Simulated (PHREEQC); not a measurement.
Solution (25 °C and 300 atm): 0.29 mol KH2PO4, 0.042 mol Na2CO3 and 0.00017 mol NaCl per kg of water. Closed to the air; pH follows from the charge balance.

Computed with PHREEQC (ion-association model, phreeqc.dat).

Each row changes one thing in this solution. This is a speciation only: nothing precipitates in the calculation.

```csv
case,pH,ionic strength (mol/kgw),H2PO4- (mol/kgw),HPO4-2 (mol/kgw),NaHPO4- (mol/kgw),H3PO4 (mol/kgw),SI of Halite (NaCl)
as made,6.00,0.424,0.227,0.0568,0.00114,1.84e-5,-6.78
Na2CO3 left out,4.28,0.291,0.287,0.00123,6.41e-8,0.00131,-9.45
KH2PO4 replaced by NaH2PO4 at the same molality,6.00,0.424,0.228,0.0573,0.00512,1.84e-5,-6.14
KH2PO4 from 0.29 to 0.58 mol/kgw,5.62,0.714,0.509,0.0608,0.000840,8.99e-5,-6.80
diluted 100-fold with water,6.38,0.00432,0.00232,0.000579,5.25e-7,1.12e-7,-10.52
temperature from 25 to 80 °C,5.88,0.428,0.224,0.0599,0.000905,4.00e-5,-6.84
temperature from 25 to 5 °C,6.07,0.425,0.225,0.0585,0.00127,1.23e-5,-6.77
```

The ionic strength passes 0.7 mol/kgw, the rough limit of the ion-association models, in KH2PO4 from 0.29 to 0.58 mol/kgw. Under pressure, the constants of complexes without a molar volume in the database are unreliable. At this temperature some constants are extrapolated from 25 °C, and those without enthalpy data are left unchanged.
